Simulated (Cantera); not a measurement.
Mixture: C2H4 : O2 : N2 = 1 : 5.66 : 21.3 (molar parts), at 39.5 atm, adiabatic and at constant volume. Ignition delay is the time to a rise of 400 K.

Computed with Cantera and GRI-Mech 3.0 (53 species, 325 reactions). GRI-Mech 3.0 was tuned for natural gas; its chemistry of ethylene as a main component is partial and can be far from experiment. The pressure lies above the range GRI-Mech 3.0 was tuned for (to about 10 atm).

Problem. What does this change do: N2 21.3 to 47 parts?

Solution. 
```
quantity                                                before       after
--------------------------------------------------  ----------  ----------
delay at 1000 K                                        9.45 ms     54.9 ms
delay at 1075 K                                        7.05 ms     18.1 ms
delay at 1150 K                                        2.48 ms     4.59 ms
delay at 1225 K                                       0.668 ms     1.03 ms
delay at 1300 K                                       0.167 ms    0.239 ms
delay at 1375 K                                        44.7 µs     62.7 µs
apparent activation energy between 1225 and 1375 K  250 kJ/mol  260 kJ/mol
```
